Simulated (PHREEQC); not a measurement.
PHREEQC input (Pitzer model, pitzer.dat):

```
SOLUTION 1
  temp 25
  units mol/kgw
  pH 7 charge
  Cl 3.84
  Na 2.6
  Sr 0.62
  C(4) 1 CO2(g) -3.5
END
```

Output (species under 1e-08 mol/kgw left out):

```
Initial solution 1.

-----------------------------Solution composition------------------------------

	Elements           Molality       Moles

	C(4)              9.523e-06   9.523e-06  Equilibrium with CO2(g)
	Cl                3.840e+00   3.840e+00
	Na                2.600e+00   2.600e+00
	Sr                6.200e-01   6.200e-01

----------------------------Description of solution----------------------------

                                       pH  =   5.204      Charge balance
                                       pe  =   4.000
    Specific Conductance (µS/cm,  25°C)  = 173776
                        Density (g/cm³)  =   1.16449
                               Volume (L)  =   1.07364
                        Activity of water  =   0.863
                 Ionic strength (mol/kgw)  =   4.460e+00
                       Mass of water (kg)  =   1.000e+00
                 Total alkalinity (eq/kg)  =  -1.032e-16
                       Total CO2 (mol/kg)  =   9.523e-06
                       Temperature (°C)  =  25.00
                  Electrical balance (eq)  =  -1.799e-14
 Percent error, 100*(Cat-|An|)/(Cat+|An|)  =  -0.00
                               Iterations  =  24
                         Gamma iterations  =   6
                      Osmotic coefficient  =   1.15549
                         Density of water  =   0.99704
                                  Total H  = 1.110124e+02
                                  Total O  = 5.550624e+01

----------------------------Distribution of species----------------------------

                                                    MacInnes  MacInnes
                                MacInnes       Log       Log       Log    mole V
   Species          Molality    Activity  Molality  Activity     Gamma  cm³/mol

   H+              2.343e-06   6.248e-06    -5.630    -5.204     0.426      0.00
   H2O             5.551e+01   8.633e-01     1.744    -0.064     0.000     18.07
C(4)          9.523e-06
   CO2             7.187e-06   1.076e-05    -5.143    -4.968     0.175     34.43
   HCO3-           2.335e-06   6.774e-07    -5.632    -6.169    -0.538     34.08
Cl            3.840e+00
   Cl-             3.840e+00   2.242e+00     0.584     0.351    -0.234     19.84
Na            2.600e+00
   Na+             2.600e+00   2.882e+00     0.415     0.460     0.045      0.89
Sr            6.200e-01
   Sr+2            6.200e-01   4.377e-01    -0.208    -0.359    -0.151    -12.64

------------------------------Saturation indices-------------------------------

  Phase               SI** log IAP   log K(298 K,   1 atm)

  CO2(g)           -3.50     -4.97   -1.47  CO2	 Pressure   0.0 atm, phi 1.000
  H2O(g)           -1.57     -0.06    1.50  H2O
  Halite           -0.77      0.81    1.58  NaCl
  Nahcolite        -5.31    -16.05  -10.74  NaHCO3
  Natron          -10.20    -11.02   -0.82  Na2CO3:10H2O
  Trona           -15.18    -26.56  -11.38  Na3H(CO3)2:2H2O

**For a gas, SI = log10(fugacity). Fugacity = pressure * phi / 1 atm.
  For ideal gases, phi = 1.
```

Precipitation was switched off in this run. Species that the database lacks are ignored. In brines, pH and single-ion activities rest on the MacInnes convention. Rows of some solids may be left out of the saturation table. The pe isn't typed and stays at its default of 4, so the indices of metals, sulfur and redox gases mean little.
